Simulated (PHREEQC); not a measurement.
Make-up at 25 °C: 0.0021 mol/kgw AgNO3, 0.00017 mol/kgw NaNO3 and 0.021 mol/kgw Cu(NO3)2. Closed to the air; pH follows from the charge balance.

Computed with PHREEQC (ion-association model, wateq4f.dat).

Question: Give the saturation index SI = log(IAP/K) of Tenorite (CuO), Cu2(OH)3NO3 (Cu2(OH)3NO3), Cu(OH)2 (Cu(OH)2), before anything precipitates. Which could form?

Answer: Tenorite -0.49; Cu2(OH)3NO3 -1.02; Cu(OH)2 -1.51. All of them are undersaturated. (pH 4.58.)

A positive SI says that a solid can form, not how fast.
